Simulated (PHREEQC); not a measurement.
Solution (64 °C): 0.22 mol/kgw SrCl2, 0.14 mol/kgw Na2SO4 and 6.9e-05 mol/kgw KCl. Closed to the air; pH follows from the charge balance.

Computed with PHREEQC (ion-association model, phreeqc.dat).

Precipitation was switched off in this run.

Problem. What ionic strength, density, activity of water does the model give?

Solution. ionic strength 0.775 mol/kgw; density 1.026 g/cm³; activity of water 0.983.

Problem. In which forms is Sr present?

Solution. Sr+2 69 %, SrSO4 31 % of the Sr.

The solution is supersaturated, for example in Celestite, so a real one may precipitate; this is no full list. The ionic strength is past about 0.7 mol/kgw, beyond the range of this activity model, so the values are rough. Complexes and solids missing from the database can't appear. Away from 25 °C the constants follow the database's enthalpies or fits; those with neither stay at their 25 °C values.
